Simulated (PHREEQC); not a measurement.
Solution (25 °C): 2.6 mol MgCl2, 0.006 mol Na2B4O7 and 0.88 mol NaCl per kg of water. Closed to the air; pH follows from the charge balance.

All values are PHREEQC results (Pitzer model, pitzer.dat), not measurements.

```
quantity                      before    after
---------------------------  -------  -------
pH                              6.54     6.73
B(OH)3 (mol/kgw)              0.0121   0.0121
B(OH)4- (mol/kgw)            0.00189  0.00218
B3O3(OH)4- (mol/kgw)         3.40e-5  3.41e-5
B4O5(OH)4-2 (mol/kgw)        9.68e-6  9.80e-6
SI of Halite (NaCl)            -0.47    -0.61
SI of Boric_acid,s (B(OH)3)    -1.48    -1.52
```

Question: Which change was made?
A. NaCl from 0.88 to 0.44 mol/kgw
B. diluted 5-fold with water
C. MgCl2 from 2.6 to 2.34 mol/kgw
D. Na2B4O7 from 0.006 to 0.06 mol/kgw
E. Na2B4O7 from 0.006 to 0.003 mol/kgw

Answer: C, MgCl2 from 2.6 to 2.34 mol/kgw

Precipitation was switched off in this run. In brines, pH and single-ion activities rest on the MacInnes convention.
